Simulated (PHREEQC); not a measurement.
PHREEQC input (Pitzer model, pitzer.dat):

```
SOLUTION 1
  temp 25
  units mol/kgw
  pH 7 charge
  S(6) 0.44
  Na 1.05
  Cl 0.17
END
```

Output (species under 1e-10 mol/kgw left out):

```
Initial solution 1.

-----------------------------Solution composition------------------------------

	Elements           Molality       Moles

	Cl                1.700e-01   1.700e-01
	Na                1.050e+00   1.050e+00
	S(6)              4.400e-01   4.400e-01

----------------------------Description of solution----------------------------

                                       pH  =   7.304      Charge balance
                                       pe  =   4.000
    Specific Conductance (µS/cm,  25°C)  = 61192
                        Density (g/cm³)  =   1.05649
                               Volume (L)  =   1.01510
                        Activity of water  =   0.978
                 Ionic strength (mol/kgw)  =   1.490e+00
                       Mass of water (kg)  =   1.000e+00
                 Total alkalinity (eq/kg)  =   5.551e-16
                       Temperature (°C)  =  25.00
                  Electrical balance (eq)  =  -4.821e-11
 Percent error, 100*(Cat-|An|)/(Cat+|An|)  =  -0.00
                               Iterations  =  11
                         Gamma iterations  =   4
                      Osmotic coefficient  =   0.73382
                         Density of water  =   0.99704
                                  Total H  = 1.110124e+02
                                  Total O  = 5.726622e+01

----------------------------Distribution of species----------------------------

                                                    MacInnes  MacInnes
                                MacInnes       Log       Log       Log    mole V
   Species          Molality    Activity  Molality  Activity     Gamma  cm³/mol

   OH-             3.572e-07   1.994e-07    -6.447    -6.700    -0.253     -1.36
   H+              9.998e-08   4.966e-08    -7.000    -7.304    -0.304      0.00
   H2O             5.551e+01   9.783e-01     1.744    -0.010     0.000     18.07
Cl            1.700e-01
   Cl-             1.700e-01   9.929e-02    -0.770    -1.003    -0.234     19.13
Na            1.050e+00
   Na+             1.050e+00   5.602e-01     0.021    -0.252    -0.273     -0.07
S(6)          4.400e-01
   SO4-2           4.400e-01   3.056e-02    -0.357    -1.515    -1.158     20.34
   HSO4-           2.572e-07   1.446e-07    -6.590    -6.840    -0.250     41.27

------------------------------Saturation indices-------------------------------

  Phase               SI** log IAP   log K(298 K,   1 atm)

  H2O(g)           -1.51     -0.01    1.50  H2O
  Halite           -2.84     -1.25    1.58  NaCl
  Mirabilite       -0.87     -2.11   -1.24  Na2SO4:10H2O
  Thenardite       -1.72     -2.02   -0.30  Na2SO4

**For a gas, SI = log10(fugacity). Fugacity = pressure * phi / 1 atm.
  For ideal gases, phi = 1.
```

Precipitation was switched off in this run. Rows of some solids may be left out of the saturation table. The pe isn't typed and stays at its default of 4, so the indices of metals, sulfur and redox gases mean little.
